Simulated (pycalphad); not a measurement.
CALPHAD calculation (pycalphad, COST 507 light-alloy database (1999)), 1 atm. The database dates from 1999; later assessments differ in places, in temperatures and in the compounds included. Phase fractions are per mole of atoms.

Give the equilibrium state of N-5.48B (at.%) at 1452 °C.


```
T = 1725.00 K, P = 101325 Pa, N = 1 mol of atoms
G = -186585 J/mol, H = 10017 J/mol, S = 113.97 J/(mol K)  (SER reference)
chemical potentials (J/mol): N -189603, B -134538
phase             fraction       x(N)       x(B)
GAS                 0.8904     1.0000   1.85e-13
BN_HP4              0.1096     0.5000     0.5000
```

Database names, with the compositions (at.%) that they take in these runs: BN_HP4: N 50 B 50.
